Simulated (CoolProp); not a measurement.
A single-stage vapour-compression cycle with the fluid: evaporating at 285.15 K (dew point), condensing at 341.15 K (bubble point), superheat 2 K, subcooling 2 K, compressor efficiency 0.85, no pressure losses. The same conditions are run with several fluids, on thermodynamics alone (safety and materials aside).

Model: reference Helmholtz-energy equation of state of each fluid (R1234ze(Z): Akasaka 2019; fluoroethane (R161): Wu 2012; R236FA: Pan 2012; propyne: Polt 1992; CF3OCH3 (HFE-143m): Akasaka 2012; n-perfluoropentane: Gao 2022), in CoolProp. The equations of Platzer and Polt are older, rougher fits.

### Question
Rank R1234ze(Z), fluoroethane (R161), R236FA, propyne, CF3OCH3 (HFE-143m), n-perfluoropentane by cooling COP, highest first.

### Answer
propyne (3.44), R1234ze(Z) (3.39), fluoroethane (R161) (3.11), R236FA (2.97), CF3OCH3 (HFE-143m) (2.93), n-perfluoropentane (2.40)

| fluid | pressure ratio | discharge temperature (K) | refrigerating effect (kJ/kg) | volumetric capacity (kJ/m³) |
|---|---|---|---|---|
| R1234ze(Z) | 5.77 | 348.8 | 144 | 803 |
| fluoroethane (R161) | 4.04 | 367.0 | 234 | 3420 |
| R236FA | 5.43 | 341.2 | 85.2 | 999 |
| propyne | 4.40 | 366.5 | 350 | 2520 |
| CF3OCH3 (HFE-143m) | 4.45 | 347.7 | 107 | 1960 |
| n-perfluoropentane | 6.76 | 341.2 | 39.0 | 249 |

The compression ends wet for: R236FA; n-perfluoropentane.
